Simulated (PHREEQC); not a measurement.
TMAH is added in steps, without added water, to 1 kg of water holding 0.11 mol/kgw HF, 5.4e-05 mol/kgw NH4HF2, 0.012 mol/kgw (NH4)2SiF6 and 0.00029 mol/kgw H3PO4, at 25 °C. Oxygen is held at 0.21 atm. No CO2 enters from the air. Only these solids could form: Quartz.

Base run: PHREEQC, ion-association model, phreeqc.dat. Each further column changes one thing. The table gives pH.

```json
[
 {"TMAH added (mol)": "0", "base": "2.01", "database wateq4f.dat": "2.09", "Debye-Hückel limiting law": "2.03", "all activity coefficients set to 1": "2.02", "Davies equation for every ion": "2.03"},
 {"TMAH added (mol)": "0.01781", "base": "2.39", "database wateq4f.dat": "?", "Debye-Hückel limiting law": "2.39", "all activity coefficients set to 1": "2.46", "Davies equation for every ion": "2.40"},
 {"TMAH added (mol)": "0.03562", "base": "2.73", "database wateq4f.dat": "2.84", "Debye-Hückel limiting law": "2.71", "all activity coefficients set to 1": "2.83", "Davies equation for every ion": "2.74"},
 {"TMAH added (mol)": "0.05344", "base": "3.04", "database wateq4f.dat": "?", "Debye-Hückel limiting law": "3.01", "all activity coefficients set to 1": "3.16", "Davies equation for every ion": "3.05"},
 {"TMAH added (mol)": "0.07125", "base": "3.36", "database wateq4f.dat": "3.41", "Debye-Hückel limiting law": "3.33", "all activity coefficients set to 1": "3.49", "Davies equation for every ion": "3.37"},
 {"TMAH added (mol)": "0.08906", "base": "3.76", "database wateq4f.dat": "3.79", "Debye-Hückel limiting law": "3.72", "all activity coefficients set to 1": "3.90", "Davies equation for every ion": "3.77"},
 {"TMAH added (mol)": "0.1009", "base": "4.19", "database wateq4f.dat": "4.21", "Debye-Hückel limiting law": "4.15", "all activity coefficients set to 1": "4.34", "Davies equation for every ion": "4.21"},
 {"TMAH added (mol)": "0.1187", "base": "5.60", "database wateq4f.dat": "5.92", "Debye-Hückel limiting law": "5.59", "all activity coefficients set to 1": "5.69", "Davies equation for every ion": "5.63"},
 {"TMAH added (mol)": "0.1366", "base": "5.79", "database wateq4f.dat": "6.11", "Debye-Hückel limiting law": "5.78", "all activity coefficients set to 1": "5.88", "Davies equation for every ion": "5.82"},
 {"TMAH added (mol)": "0.1544", "base": "6.08", "database wateq4f.dat": "?", "Debye-Hückel limiting law": "6.07", "all activity coefficients set to 1": "6.18", "Davies equation for every ion": "6.11"},
 {"TMAH added (mol)": "0.1722", "base": "9.53", "database wateq4f.dat": "?", "Debye-Hückel limiting law": "9.52", "all activity coefficients set to 1": "9.53", "Davies equation for every ion": "9.53"},
 {"TMAH added (mol)": "0.19", "base": "11.31", "database wateq4f.dat": "?", "Debye-Hückel limiting law": "11.22", "all activity coefficients set to 1": "11.46", "Davies equation for every ion": "11.33"}
]
```

Question: Some entries are withheld; supply them.

Answer: 
- 0.01781, database wateq4f.dat: 2.51
- 0.05344, database wateq4f.dat: 3.12
- 0.1544, database wateq4f.dat: 6.40
- 0.1722, database wateq4f.dat: 9.40
- 0.19, database wateq4f.dat: 10.37

(CH3)4N+ isn't in the database: it is added as a free cation with an ion size of 4 Å. SiF6-2 is the database's only silicon fluoride. wateq4f.dat counts part of the HF as a dimer, H2F2, which phreeqc.dat doesn't know; its constant is uncertain. H3PO4, which wateq4f.dat lacks, is added to it with the constant of phreeqc.dat. phreeqc.dat and wateq4f.dat share most of their constants, so their agreement is no independent check. Solids allowed in the column 'database wateq4f.dat': SiO2(a).
